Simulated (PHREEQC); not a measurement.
Solution (80 °C): 0.0012 mol/kgw CsOH, 0.00048 mol/kgw NaAlO2 and 0.084 mol/kgw K2CO3. Closed to the air; pH follows from the charge balance.

Equilibrium calculation in PHREEQC: ion-association model, wateq4f.dat.

**Question.** Give the saturation index SI = log(IAP/K) of Al(OH)3(a) (Al(OH)3), Boehmite (AlOOH), Gibbsite (Al(OH)3), before anything precipitates. Which could form?

**Answer.** Al(OH)3(a) -3.84; Boehmite -1.43; Gibbsite -1.57. All of them are undersaturated. (pH 10.51.)

Away from 25 °C the constants follow the database's enthalpies or fits; those with neither stay at their 25 °C values.

A positive SI says that a solid can form, not how fast.
